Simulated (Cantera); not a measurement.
Input (Python, Cantera) and output of one run.

```python
import numpy as np
import cantera as ct

gas_names = [...]  # 113 gases of nasa_gas.yaml made of C, F, H, Si
cond_names = """
    C(gr) C6H6(L) C7H8(L) C8H18(L),n-octa Si(cr) Si(L) SiC(b)
""".split()


# ... load() reads the species with a 1 bar reference pressure and builds the phases ...
atoms = {
    'SiF4': {'Si': 1, 'F': 4},
    'C2H4': {'C': 2, 'H': 4},
    'H2': {'H': 2},
}
top_T = {'C(gr)': 4500, 'SiC(b)': 3050}  # K; cautious upper limits of use, not melting points


# ... equilibrate(T, P, feed) seeds the gas with the atoms and calls Mixture.equilibrate('TP', solver="vcs", rtol=1e-11, max_steps=5000) ...
results = []
P = 290  # Pa
for T in [1348, 1398, 1448, 1498, 1548, 1598, 1648, 1698, 1748, 1798, 1848, 1898, 1948]:
    for m in [0.12, 0.16, 0.21, 0.27, 0.36, 0.47, 0.63, 0.82, 1.1]:
        feed = {'SiF4': 1, 'C2H4': m, 'H2': 2.2}  # mol
        mix = equilibrate(T, P, feed)
        results.append((T, P, feed, dict(zip(mix.species_names, mix.species_moles))))

for T, P, feed, n in results:
    print(f"{T:7g} {feed['C2H4']:10.4g}  " + (" + ".join(c for c in cond_names if n.get(c, 0) > 1e-12) or "gas only"))
```

It prints:

```
   1348       0.12  C(gr)
   1348       0.16  C(gr)
   1348       0.21  C(gr)
   1348       0.27  C(gr)
   1348       0.36  C(gr)
   1348       0.47  C(gr)
   1348       0.63  C(gr)
   1348       0.82  C(gr) + SiC(b)
   1348        1.1  C(gr) + SiC(b)
   1398       0.12  C(gr)
   1398       0.16  C(gr)
   1398       0.21  C(gr)
   1398       0.27  C(gr)
   1398       0.36  C(gr)
   1398       0.47  C(gr)
   1398       0.63  C(gr)
   1398       0.82  C(gr)
   1398        1.1  C(gr) + SiC(b)
   1448       0.12  C(gr)
   1448       0.16  C(gr)
   1448       0.21  C(gr)
   1448       0.27  C(gr)
   1448       0.36  C(gr)
   1448       0.47  C(gr)
   1448       0.63  C(gr)
   1448       0.82  C(gr)
   1448        1.1  C(gr)
   1498       0.12  C(gr)
   1498       0.16  C(gr)
   1498       0.21  C(gr)
   1498       0.27  C(gr)
   1498       0.36  C(gr)
   1498       0.47  C(gr)
   1498       0.63  C(gr)
   1498       0.82  C(gr)
   1498        1.1  C(gr)
   1548       0.12  C(gr)
   1548       0.16  C(gr)
   1548       0.21  C(gr)
   1548       0.27  C(gr)
   1548       0.36  C(gr)
   1548       0.47  C(gr)
   1548       0.63  C(gr)
   1548       0.82  C(gr)
   1548        1.1  C(gr)
   1598       0.12  C(gr)
   1598       0.16  C(gr)
   1598       0.21  C(gr)
   1598       0.27  C(gr)
   1598       0.36  C(gr)
   1598       0.47  C(gr)
   1598       0.63  C(gr)
   1598       0.82  C(gr)
   1598        1.1  C(gr)
   1648       0.12  C(gr)
   1648       0.16  C(gr)
   1648       0.21  C(gr)
   1648       0.27  C(gr)
   1648       0.36  C(gr)
   1648       0.47  C(gr)
   1648       0.63  C(gr)
   1648       0.82  C(gr)
   1648        1.1  C(gr)
   1698       0.12  C(gr)
   1698       0.16  C(gr)
   1698       0.21  C(gr)
   1698       0.27  C(gr)
   1698       0.36  C(gr)
   1698       0.47  C(gr)
   1698       0.63  C(gr)
   1698       0.82  C(gr)
   1698        1.1  C(gr)
   1748       0.12  C(gr)
   1748       0.16  C(gr)
   1748       0.21  C(gr)
   1748       0.27  C(gr)
   1748       0.36  C(gr)
   1748       0.47  C(gr)
   1748       0.63  C(gr)
   1748       0.82  C(gr)
   1748        1.1  C(gr)
   1798       0.12  C(gr)
   1798       0.16  C(gr)
   1798       0.21  C(gr)
   1798       0.27  C(gr)
   1798       0.36  C(gr)
   1798       0.47  C(gr)
   1798       0.63  C(gr)
   1798       0.82  C(gr)
   1798        1.1  C(gr)
   1848       0.12  C(gr)
   1848       0.16  C(gr)
   1848       0.21  C(gr)
   1848       0.27  C(gr)
   1848       0.36  C(gr)
   1848       0.47  C(gr)
   1848       0.63  C(gr)
   1848       0.82  C(gr)
   1848        1.1  C(gr)
   1898       0.12  C(gr)
   1898       0.16  C(gr)
   1898       0.21  C(gr)
   1898       0.27  C(gr)
   1898       0.36  C(gr)
   1898       0.47  C(gr)
   1898       0.63  C(gr)
   1898       0.82  C(gr)
   1898        1.1  C(gr)
   1948       0.12  C(gr)
   1948       0.16  C(gr)
   1948       0.21  C(gr)
   1948       0.27  C(gr)
   1948       0.36  C(gr)
   1948       0.47  C(gr)
   1948       0.63  C(gr)
   1948       0.82  C(gr)
   1948        1.1  C(gr)
```

Cantera equilibrium calculation (NASA polynomials, part measured and part estimated; ideal gas, pure solids and liquids). The tables' values for SiF2, SiF3 are old estimates.
